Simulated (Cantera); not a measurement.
Al(CH3)3 + N2 + H2 + N2O (aluminium nitride and oxide growth)

A closed system holds: 1 mol Al(CH3)3, 7.1 mol N2, 3.7 mol H2, a varied amount of N2O, at 1.10 mbar.

Equilibrium computed with Cantera from the NASA thermochemical tables; the gas is ideal and each condensed phase is pure. Candidate condensed phases: Al, AlN, Al2O3, C, C6H6, C7H8, C8H18, H2O; 148 gas species. The feed counts by its element totals alone. Mutual solubility and eutectic melting of coexisting phases are not modelled. Equilibrium is a limit: real reactors are often held back by kinetics, nucleation or transport.

Stable condensed phases:

```
T in K \ n(N2O) in mol
         2.8 3.6 4.5 5.7 7.2 9.1  11  14  18  23  29
   1673    A   B   C   C   C   C   C   C   C   C   C
   1623    A   B   C   C   C   C   C   C   C   C   C
   1573    A   B   C   C   C   C   C   C   C   C   C
   1523    A   B   C   C   C   C   C   C   C   C   C
   1473    A   B   C   C   C   C   C   C   C   C   C
   1423    A   B   C   C   C   C   C   C   C   C   C
   1373    A   B   C   C   C   C   C   C   C   C   C
   1323    D   E   C   C   C   C   C   C   C   C   C
   1273    E   E   C   C   C   C   C   C   C   C   C
   1223    E   E   C   C   C   C   C   C   C   C   C
   1173    E   E   C   C   C   C   C   C   C   C   C
   1123    E   E   C   C   C   C   C   C   C   C   C
   1073    E   E   C   C   C   C   C   C   C   C   C
```

A: AlN + C; B: AlN + Al2O3; C: Al2O3; D: AlN + Al2O3 + C; E: Al2O3 + C.
